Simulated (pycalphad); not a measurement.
Computed with pycalphad from the COST 507 light-alloy database (1999), at 1 atm. The data set is of 1999 and partly superseded. Amounts are mole fractions of atoms.

**Question.** Give the equilibrium state of Al-28N (at.%) at 2227 °C.

**Answer.** 
```
T = 2500.00 K, P = 101325 Pa, N = 1 mol of atoms
G = -219163 J/mol, H = -24890 J/mol, S = 77.71 J/(mol K)  (SER reference)
chemical potentials (J/mol): Al -178250, N -324367
phase             fraction      x(Al)       x(N)
ALN                 0.5587     0.5000     0.5000
LIQUID              0.4413     0.9985     0.0015
```

**Question.** Give the equilibrium state of Al-28N (at.%) at 377 °C.

**Answer.** 
```
T = 650.00 K, P = 101325 Pa, N = 1 mol of atoms
G = -104118 J/mol, H = -81019 J/mol, S = 35.54 J/(mol K)  (SER reference)
chemical potentials (J/mol): Al -22376, N -314314
phase             fraction      x(Al)       x(N)
ALN                 0.5600     0.5000     0.5000
FCC_A1              0.4400     1.0000      1e-14
```

Database names, with the compositions (at.%) that they take in these runs: ALN: Al 50 N 50. FCC_A1 is fcc.
